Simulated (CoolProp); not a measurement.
A single-stage vapour-compression cycle with the fluid: evaporating at 301.15 K (dew point), condensing at 330.15 K (bubble point), superheat 2 K, subcooling 2 K, compressor efficiency 0.65, no pressure losses. The same conditions are run with several fluids, on thermodynamics alone (safety and materials aside).

Computed with CoolProp (reference Helmholtz-energy equation of state of each fluid (dimethyl ether: Wu 2011; R114: Platzer 1990; R1234ze(E): Thol 2016; n-pentane: Thol 2019; chloromethane (R40): Thol 2014; R152A: Outcalt 1996)). The equations of Platzer and Polt are older, rougher fits.

```csv
fluid,cooling COP,pressure ratio,discharge temperature (K),refrigerating effect (kJ/kg),volumetric capacity (kJ/m³)
dimethyl ether,5.91,2.10,347.7,331,4420
R114,5.84,___,332.3,101,1740
R1234ze(E),5.63,2.18,___,127,3630
n-pentane,6.08,2.58,334.2,303,685
chloromethane (R40),6.01,2.11,370.5,327,4640
R152A,___,2.15,348.5,227,4530
```

Problem. What belongs in the gaps?

Solution. 
- R114, pressure ratio: 2.28
- R1234ze(E), discharge temperature (K): 337.4
- R152A, cooling COP: 5.82
